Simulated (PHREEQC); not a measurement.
Predominance of As at 25 °C: total As 3e-05 mol/kgw, in an inert sodium salt; pH is set by adding NaOH or an inert acid, and the ionic strength runs from 0.010 to 0.15 mol/kgw over the map. No CO2 enters from the air. The second axis is pe, inside the stability field of water, with full redox equilibrium. Solids allowed: Arsenolite, As_native. Others were left out.  Each point names the form that holds most of the As.

Computed with PHREEQC (ion-association model, wateq4f.dat).

### Question
At pe = -7, how does the predominant form change with pH (grid from 8 to 13, step 1)?

### Answer
As_native (solid) at pH 8 to 9; H2AsO3- at pH 10 to 11; AsO4-3 at pH 12 to 13.

### Question
At pe = 8, how does the predominant form change with pH (grid from 1 to 12, step 1)?

### Answer
H3AsO3 (aq) at pH 1; H3AsO4 (aq) at pH 2; H2AsO4- at pH 3 to 7; HAsO4-2 at pH 8 to 11; AsO4-3 at pH 12.

Phases and species missing from the database can't appear, and slow reactions may keep a real system off this map.
